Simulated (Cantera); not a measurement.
Mixture: C2H4 : O2 : N2 = 1 : 2.5 : 9.4 (molar parts), equivalence ratio 1.2, at 4.93 atm, adiabatic and at constant volume. Ignition delay is the time to a rise of 400 K.

Computed with Cantera and GRI-Mech 3.0 (53 species, 325 reactions). GRI-Mech 3.0 was tuned for natural gas; its chemistry of ethylene as a main component is partial and can be far from experiment.

Question: What does this change do: pressure from 4.93 atm to 0.799 atm?

Answer: 
```csv
quantity,before,after
delay at 1075 K,23.1 ms,16.4 ms
delay at 1225 K,0.408 ms,0.277 ms
delay at 1375 K,22.1 µs,65.9 µs
delay at 1525 K,6.65 µs,31.4 µs
apparent activation energy between 1450 and 1600 K,110 kJ/mol,79 kJ/mol
```

Question: What does this change do: O2 2.5 to 1.9 parts?

Answer: 
```csv
quantity,before,after
delay at 1075 K,23.1 ms,27.6 ms
delay at 1225 K,0.408 ms,0.464 ms
delay at 1375 K,22.1 µs,23.7 µs
delay at 1525 K,6.65 µs,7.12 µs
apparent activation energy between 1450 and 1600 K,110 kJ/mol,110 kJ/mol
```
